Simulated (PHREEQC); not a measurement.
PHREEQC input (Pitzer model, pitzer.dat):

```
SOLUTION 1
  temp 25
  units mol/kgw
  pH 7 charge
  Cl 0.504
  S(6) 0.054
  Mg 0.166
END
```

Output (species under 1e-10 mol/kgw left out):

```
Initial solution 1.

-----------------------------Solution composition------------------------------

	Elements           Molality       Moles

	Cl                5.040e-01   5.040e-01
	Mg                1.660e-01   1.660e-01
	S(6)              5.400e-02   5.400e-02

----------------------------Description of solution----------------------------

                                       pH  =   0.670      Charge balance
                                       pe  =   4.000
    Specific Conductance (µS/cm,  25°C)  = 93180
                        Density (g/cm³)  =   1.01636
                               Volume (L)  =   1.01084
                        Activity of water  =   0.984
                 Ionic strength (mol/kgw)  =   7.651e-01
                       Mass of water (kg)  =   1.000e+00
                 Total alkalinity (eq/kg)  =  -2.800e-01
                       Temperature (°C)  =  25.00
                  Electrical balance (eq)  =   2.014e-11
 Percent error, 100*(Cat-|An|)/(Cat+|An|)  =   0.00
                               Iterations  =  19
                         Gamma iterations  =   4
                      Osmotic coefficient  =   0.92801
                         Density of water  =   0.99704
                                  Total H  = 1.112924e+02
                                  Total O  = 5.572222e+01

----------------------------Distribution of species----------------------------

                                                    MacInnes  MacInnes
                                MacInnes       Log       Log       Log    mole V
   Species          Molality    Activity  Molality  Activity     Gamma  cm³/mol

   H+              2.465e-01   2.136e-01    -0.608    -0.670    -0.062      0.00
   H2O             5.551e+01   9.839e-01     1.744    -0.007     0.000     18.07
Cl            5.040e-01
   Cl-             5.040e-01   3.128e-01    -0.298    -0.505    -0.207     18.84
Mg            1.660e-01
   Mg+2            1.660e-01   5.036e-02    -0.780    -1.298    -0.518    -20.34
S(6)          5.400e-02
   HSO4-           3.346e-02   2.299e-02    -1.475    -1.638    -0.163     41.01
   SO4-2           2.054e-02   1.130e-03    -1.687    -2.947    -1.260     18.63

------------------------------Saturation indices-------------------------------

  Phase               SI** log IAP   log K(298 K,   1 atm)

  Bischofite       -6.94     -2.35    4.59  MgCl2:6H2O
  Brucite         -17.08    -27.96  -10.88  Mg(OH)2
  Epsomite         -2.45     -4.29   -1.85  MgSO4:7H2O
  H2O(g)           -1.51     -0.01    1.50  H2O
  Hexahydrite      -2.72     -4.29   -1.57  MgSO4:6H2O
  Kieserite        -3.98     -4.25   -0.27  MgSO4:H2O
  Leonhardite      -3.39     -4.27   -0.89  MgSO4:4H2O
  MgCl2_2H2O      -16.88     -2.32   14.56  MgCl2:2H2O
  MgCl2_4H2O       -9.31     -2.34    6.98  MgCl2:4H2O
  Pentahydrite     -3.00     -4.28   -1.28  MgSO4:5H2O

**For a gas, SI = log10(fugacity). Fugacity = pressure * phi / 1 atm.
  For ideal gases, phi = 1.
```

Precipitation was switched off in this run. Rows of some solids may be left out of the saturation table. The pe isn't typed and stays at its default of 4, so the indices of metals, sulfur and redox gases mean little.
